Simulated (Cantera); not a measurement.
Input (Python, Cantera):

```python
import numpy as np
import cantera as ct

gas = ct.Solution("gri30.yaml")
gas.TPX = 798, 270000, {'C2H6': 1, 'O2': 3.18, 'N2': 12}
inlet = ct.Reservoir(gas, clone=True)
gas.equilibrate("HP")  # start burning
reactor = ct.IdealGasConstPressureReactor(gas, energy="on", clone=False)
exhaust = ct.Reservoir(gas, clone=True)
tau = [0.035, 0.015, 0.0064, 0.0028, 0.0012, 0.00051, 0.00022, 9.4e-05, 4e-05, 1.7e-05, 7.4e-06][0]
for a, b in ((inlet, reactor), (reactor, exhaust)):
    ct.MassFlowController(a, b, mdot=lambda t: reactor.mass / tau)
net = ct.ReactorNet([reactor])
show = ['C2H6', 'O2', 'H2O2', 'CH2', 'H', 'C2H']

rows = []
print(f"{'tau/s':>10s}{'T/K':>9s}" + "".join(f"{s:>11s}" for s in show))
for tau in [0.035, 0.015, 0.0064, 0.0028, 0.0012, 0.00051, 0.00022, 9.4e-05, 4e-05, 1.7e-05, 7.4e-06]:
    net.initial_time = 0.0
    net.advance(30 * tau)
    before = gas.X
    net.advance(40 * tau)
    drift = np.max(np.abs(gas.X - before) / (gas.X + 1e-9))
    rows.append([gas.T, *gas[show].X, drift])
    print(f"{tau:10.3e}{gas.T:9.1f}" + "".join(f"{x:11.3e}" for x in gas[show].X))
```

Result:

```
     tau/s      T/K       C2H6         O2       H2O2        CH2          H        C2H
 3.500e-02   2532.8  9.883e-08  3.668e-03  1.215e-07  1.335e-07  2.100e-03  6.415e-09
 1.500e-02   2527.0  2.291e-07  4.027e-03  1.281e-07  2.933e-07  2.242e-03  1.439e-08
 6.400e-03   2515.0  5.315e-07  4.703e-03  1.396e-07  6.147e-07  2.530e-03  3.126e-08
 2.800e-03   2493.3  1.198e-06  5.794e-03  1.565e-07  1.180e-06  3.044e-03  6.281e-08
 1.200e-03   2458.2  2.733e-06  7.441e-03  1.803e-07  2.153e-06  3.926e-03  1.187e-07
 5.100e-04   2409.6  6.216e-06  9.611e-03  2.123e-07  3.771e-06  5.258e-03  2.066e-07
 2.200e-04   2352.6  1.388e-05  1.215e-02  2.538e-07  6.489e-06  6.942e-03  3.344e-07
 9.400e-05   2290.1  3.182e-05  1.521e-02  3.089e-07  1.163e-05  8.724e-03  5.399e-07
 4.000e-05   2222.9  7.841e-05  1.958e-02  3.891e-07  2.276e-05  9.923e-03  9.396e-07
 1.700e-05   2128.2  2.496e-04  2.918e-02  5.940e-07  5.400e-05  8.948e-03  2.003e-06
 7.400e-06    798.0  6.180e-02  1.965e-01 -1.578e-18  4.674e-32  1.389e-19 -1.027e-38
```

Computed with Cantera and GRI-Mech 3.0 (53 species, 325 reactions).
